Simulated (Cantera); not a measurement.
Reactions in the system Cl-O-Ti

Source: NASA polynomial tables (part measured, part estimated), evaluated in Cantera. Values are per mole of reaction as written; species without (g) are pure solids or liquids, kept so even where they would boil at 1 bar.

4 Cl(g) + 2 TiO(g) = O2(g) + 2 TiCl2

| T (K) | ΔH° (kJ) | ΔS° (J/K) | ΔG° (kJ) | log10 K |
|---|---|---|---|---|
| 575 | -1619.3 | -734.7 | -1196.8 | 108.72 |
| 625 | -1618.0 | -732.6 | -1160.1 | 96.96 |
| 675 | -1616.7 | -730.5 | -1123.6 | 86.94 |
| 725 | -1615.2 | -728.5 | -1087.1 | 78.32 |
| 775 | -1613.7 | -726.4 | -1050.7 | 70.82 |
| 825 | -1612.0 | -724.3 | -1014.5 | 64.23 |
| 875 | -1610.2 | -722.2 | -978.3 | 58.40 |
| 925 | -1608.3 | -720.1 | -942.2 | 53.21 |
| 975 | -1606.3 | -718.0 | -906.3 | 48.55 |
| 1025 | -1604.2 | -715.9 | -870.4 | 44.36 |
